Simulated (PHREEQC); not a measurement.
Dissolve 0.012 mol HF, 0.00015 mol KHF2, 0.00061 mol H4SiO4 and 0.00032 mol H3PO4 per kg of water at 24 °C. Closed to the air; pH follows from the charge balance.

The numbers come from PHREEQC with the ion-association model, phreeqc.dat.

Q: Give the saturation index SI = log(IAP/K) of Quartz (SiO2), Chalcedony (SiO2), SiO2(a) (SiO2), before anything precipitates. Which could form?

A: Quartz -2.63; Chalcedony -3.07; SiO2(a) -3.91. All of them are undersaturated. (pH 2.54.)

SiF6-2 is the database's only silicon fluoride.
